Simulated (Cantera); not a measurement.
Input (Python, Cantera):

```python
import numpy as np
import cantera as ct

gas = ct.Solution("gri30.yaml")
gas.TPX = 400, 170000, {'C2H6': 1, 'O2': 4.55, 'N2': 17.1}
inlet = ct.Reservoir(gas, clone=True)
gas.equilibrate("HP")  # start burning
reactor = ct.IdealGasConstPressureReactor(gas, energy="on", clone=False)
exhaust = ct.Reservoir(gas, clone=True)
tau = [0.1, 0.054, 0.028, 0.015, 0.0076, 0.004, 0.0021, 0.0011, 0.00056, 0.00029, 0.00015, 7.8e-05, 4.1e-05][0]
for a, b in ((inlet, reactor), (reactor, exhaust)):
    ct.MassFlowController(a, b, mdot=lambda t: reactor.mass / tau)
net = ct.ReactorNet([reactor])
show = ['C2H6', 'O2', 'H2O', 'NO2', 'H2O2', 'HCN']

rows = []
print(f"{'tau/s':>10s}{'T/K':>9s}" + "".join(f"{s:>11s}" for s in show))
for tau in [0.1, 0.054, 0.028, 0.015, 0.0076, 0.004, 0.0021, 0.0011, 0.00056, 0.00029, 0.00015, 7.8e-05, 4.1e-05]:
    net.initial_time = 0.0
    net.advance(30 * tau)
    before = gas.X
    net.advance(40 * tau)
    drift = np.max(np.abs(gas.X - before) / (gas.X + 1e-9))
    rows.append([gas.T, *gas[show].X, drift])
    print(f"{tau:10.3e}{gas.T:9.1f}" + "".join(f"{x:11.3e}" for x in gas[show].X))
```

Result:

```
     tau/s      T/K       C2H6         O2        H2O        NO2       H2O2        HCN
 1.000e-01   2059.1  3.199e-07  4.512e-02  1.279e-01  4.072e-07  9.069e-08  4.617e-08
 5.400e-02   2055.5  5.560e-07  4.527e-02  1.277e-01  2.921e-07  9.834e-08  5.048e-08
 2.800e-02   2049.1  9.773e-07  4.547e-02  1.273e-01  2.114e-07  1.117e-07  5.504e-08
 1.500e-02   2039.9  1.633e-06  4.575e-02  1.268e-01  1.560e-07  1.310e-07  5.974e-08
 7.600e-03   2025.5  2.805e-06  4.620e-02  1.260e-01  1.094e-07  1.608e-07  6.630e-08
 4.000e-03   2007.1  4.625e-06  4.681e-02  1.250e-01  7.602e-08  1.983e-07  7.619e-08
 2.100e-03   1983.1  7.633e-06  4.765e-02  1.238e-01  5.221e-08  2.466e-07  9.349e-08
 1.100e-03   1952.9  1.272e-05  4.880e-02  1.224e-01  3.624e-08  3.082e-07  1.231e-07
 5.600e-04   1914.1  2.216e-05  5.042e-02  1.207e-01  2.533e-08  3.908e-07  1.734e-07
 2.900e-04   1867.9  3.970e-05  5.266e-02  1.188e-01  1.799e-08  4.971e-07  2.509e-07
 1.500e-04   1809.9  7.755e-05  5.618e-02  1.169e-01  1.234e-08  6.434e-07  3.768e-07
 7.800e-05   1724.5  1.956e-04  6.328e-02  1.148e-01  7.489e-09  8.696e-07  6.245e-07
 4.100e-05    400.0  4.415e-02  2.009e-01  1.976e-17  8.999e-22  4.627e-20  1.737e-22
```

Computed with Cantera and GRI-Mech 3.0 (53 species, 325 reactions).
